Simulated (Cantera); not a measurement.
## Stirred combustor or abatement burner

A perfectly stirred reactor is fed with 6.18 % C₂H₆, 19.7 % O₂, 74.2 % N₂, at 9.87 atm; it is adiabatic with a 650 K inlet, and is followed from long to short residence time, starting on the burning branch (τ in s: 0.13, 0.045, 0.015, 0.005, 0.0017, 0.00056, 0.00019, 6.3e-05, 2.1e-05, 7.1e-06).

Detailed kinetics in Cantera: GRI-Mech 3.0 (53 species, 325 reactions).

| τ (s) | T (K) | x C₂H₆ | x O₂ | x CH₂O | x H₂O₂ | x H₂O |
|---|---|---|---|---|---|---|
| 0.13 | 2495 | 1.55e-8 | 0.000963 | 6.25e-8 | 1.13e-7 | 0.164 |
| 0.045 | 2494 | 4.45e-8 | 0.00102 | 1.74e-7 | 1.17e-7 | 0.164 |
| 0.015 | 2492 | 1.32e-7 | 0.00116 | 4.87e-7 | 1.29e-7 | 0.164 |
| 0.0050 | 2485 | 3.88e-7 | 0.00152 | 1.26e-6 | 1.57e-7 | 0.163 |
| 0.0017 | 2470 | 1.10e-6 | 0.00227 | 2.90e-6 | 2.11e-7 | 0.162 |
| 0.00056 | 2442 | 3.16e-6 | 0.00367 | 6.23e-6 | 3.06e-7 | 0.160 |
| 0.00019 | 2399 | 8.68e-6 | 0.00587 | 1.27e-5 | 4.42e-7 | 0.158 |
| 6.3e-5 | 2338 | 2.44e-5 | 0.00927 | 2.77e-5 | 6.35e-7 | 0.154 |
| 2.1e-5 | 2253 | 7.46e-5 | 0.0148 | 6.92e-5 | 9.35e-7 | 0.150 |
| 7.1e-6 | 650 | 0.0618 | 0.197 | <1e-12 | <1e-12 | <1e-12 |
x: mole fraction; the columns are a selection and need not sum to one.
